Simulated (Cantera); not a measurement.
Input: 1 mol C2H6, 0.58 mol O2, 0.34 mol N2, equilibrated at 1623 K and 19.0 bar.

Cantera equilibrium calculation (NASA polynomials, part measured and part estimated; ideal gas, pure solids and liquids). Candidate condensed phases: C, C6H6, C7H8, C8H18, H2O; 136 gas species. Rates play no part.

Base state: H2 0.650, CO 0.259, N2 0.0763, CH4 0.0119, H2O 0.00242, HCN 0.000525, CO2 0.000310, NH3 0.000121 (mole fractions); condensed: C(graphite).

### Question
What changes in the equilibrium state with this change: pressure from 19.0 bar to 1.00 bar?

### Answer
| species | before | after |
|---|---|---|
| H2 | 0.650 | 0.665 |
| CO | 0.259 | 0.258 |
| N2 | 0.0763 | 0.0753 |
| CH4 | 0.0119 | 0.000656 |
| H2O | 0.00242 | 0.000130 |
| CO2 | 0.000310 | 1.62e-5 |
| NH3 | 0.000121 | 6.55e-6 |
| C(graphite), mol | 0.796 | 0.835 |

### Question
What changes in the equilibrium state with this change: temperature from 1623 K to 2275 K?

### Answer
| species | before | after |
|---|---|---|
| H2 | 0.650 | 0.656 |
| CO | 0.259 | 0.258 |
| N2 | 0.0763 | 0.0712 |
| CH4 | 0.0119 | 0.00184 |
| HCN | 0.000525 | 0.00823 |
| H | 1.28e-5 | 0.00158 |
| C2H2 (acetylene) | 2.26e-5 | 0.00250 |
| HNC | 1.28e-5 | 0.000725 |
| C(graphite), mol | 0.796 | 0.769 |

### Question
What changes in the equilibrium state with this change: O2 from 0.58 to 0.013 mol?

### Answer
```csv
species,before,after
H2,0.650,0.867
N2,0.0763,0.103
CH4,0.0119,0.0212
CO,0.259,0.00779
CO2,0.000310,2.82e-7
H2O,0.00242,9.72e-5
NH3,0.000121,0.000216
"C(graphite), mol",0.796,1.90
```
